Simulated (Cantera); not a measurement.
Cantera with NASA thermochemical tables; ideal gases at 1 bar, condensed phases pure. Values are per mole of reaction as written; species without (g) are pure solids or liquids, kept so even where they would boil at 1 bar.

Q: Between 898 and 2098 K, where is each reaction favourable under standard conditions?
- 6 SiO(g) + 8 NO(g) = 2 Si₃N₄ + 7 O₂(g)
- 2 N(g) + Si(g) + SiO(g) = Si₂N₂O

A: 
- 6 SiO(g) + 8 NO(g) = 2 Si₃N₄ + 7 O₂(g): ΔG° is -461 kJ at 898 K and 1007 kJ at 2098 K; it changes sign between 1198 and 1348 K. ΔH° is -1477 kJ and ΔS° -1184 J/K at 2098 K.
- 2 N(g) + Si(g) + SiO(g) = Si₂N₂O: ΔG° is -1666 kJ at 898 K and -916 kJ at 2098 K; it stays negative (K > 1). ΔH° is -2206 kJ and ΔS° -615 J/K at 2098 K.
